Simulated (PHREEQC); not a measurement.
Hard or scaling water

A solution holds 1 mmol/kgw BaCl2, 0.59 mmol/kgw Na2SO4 and 0.0462 mmol/kgw MgSO4, at 50 °C. Closed to the air; pH follows from the charge balance.

All values are PHREEQC results (ion-association model, phreeqc.dat), not measurements.

```
Quantity                        Value
--------------------  ---------------
ionic strength        0.00444 mol/kgw
specific conductance        617 µS/cm
```

| species | molality | activity | log γ |
|---|---|---|---|
| Cl- | 0.00200 | 0.00185 | -0.033 |
| Na+ | 0.00118 | 0.00109 | -0.032 |
| Ba+2 | 0.000877 | 0.000650 | -0.130 |
| SO4-2 | 0.000506 | 0.000376 | -0.128 |
| BaSO4 | 0.000123 | 0.000123 | 0.000 |
| Mg+2 | 4.13e-5 | 3.09e-5 | -0.126 |
| MgSO4 | 4.93e-6 | 4.94e-6 | 0.000 |
| NaSO4- | 2.57e-6 | 2.39e-6 | -0.032 |
| OH- | 2.58e-7 | 2.39e-7 | -0.033 |

This is a speciation only: nothing precipitates in the calculation. Saturation is exceeded, for instance for Barite; the values hold only as long as no solid forms. Constants without temperature data keep their 25 °C values here.
